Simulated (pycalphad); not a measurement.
Source of the numbers: pycalphad with the COST 507 light-alloy database (1999); pressure 1 atm. The data set is of 1999 and partly superseded. The system is extrapolated from its subsystems; higher-order compounds may be missing. Amounts are mole fractions of atoms.

Question: Give the equilibrium state of Ti-15.44Si-4.08Fe (at.%) at 1500 K.

Answer: bcc, fraction 0.624, with 3.9 Si, 6.2 Fe at.%; SI3TI5, fraction 0.354, with 36.2 Si, no Fe at.%; liquid, fraction 0.022, with 8.4 Si, 10.5 Fe at.%.

Question: Give the equilibrium state of Ti-15.44Si-4.08Fe (at.%) at 1150 K.

Answer: SITI3, fraction 0.587, with 25.0 Si, no Fe at.%; bcc, fraction 0.413, with 1.9 Si, 9.9 Fe at.%.

Database names, with the compositions (at.%) that they take in these runs: SI3TI5: Ti 63 Si 36; SITI3: Ti 75 Si 25. An entry "none" or "no" means that the model of the phase leaves that element out.
